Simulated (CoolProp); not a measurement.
A simple Rankine cycle with acetone: condensing at 320.15 K, boiler at 1.39 MPa, turbine inlet 438.5 K, turbine efficiency 0.9, pump efficiency 0.8, no recuperator. Each further row changes one setting.

Model: reference Helmholtz-energy equation of state, Lemmon 2006, in CoolProp. It is a short technical equation, of lower accuracy than the large ones.

```
case                             thermal efficiency (%)  net work (kJ/kg)  heat in (kJ/kg)  turbine exit temperature (K)  volume ratio over the turbine
-------------------------------  ----------------------  ----------------  ---------------  ----------------------------  -----------------------------
as stated                                          19.1               122              639                           [?]                           17.7
turbine inlet 458.5 K                              19.5               133              [?]                         346.8                           17.2
condensing temperature 312.15 K                    20.4               134              [?]                         314.1                           23.4
boiler pressure 0.973 MPa                          17.5               116              662                         342.9                           11.9
turbine efficiency 0.8                             17.0               108              639                         332.9                           18.3
```

**Question.** Complete the blanks.

**Answer.** 
- as stated, turbine exit temperature (K): 323.7
- turbine inlet 458.5 K, heat in (kJ/kg): 685
- condensing temperature 312.15 K, heat in (kJ/kg): 656
